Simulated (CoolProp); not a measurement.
R1234ze(Z) at 293.15 K and 0.0183 MPa is throttled through a valve to 0.0125 MPa with no heat exchange. Each further row changes one setting.

Values from CoolProp's reference Helmholtz-energy equation of state, Akasaka 2019.

| case | temperature change (K) | final density (kg/m³) |
|---|---|---|
| as stated | -0.2 | … |
| outlet pressure 0.00375 MPa | … | … |
| outlet pressure 0.0163 MPa | … | 0.768 |

Problem. Fill in the missing entries.

Solution. 
- as stated, final density (kg/m³): 0.588
- outlet pressure 0.00375 MPa, temperature change (K): -0.6
- outlet pressure 0.00375 MPa, final density (kg/m³): 0.176
- outlet pressure 0.0163 MPa, temperature change (K): -0.1
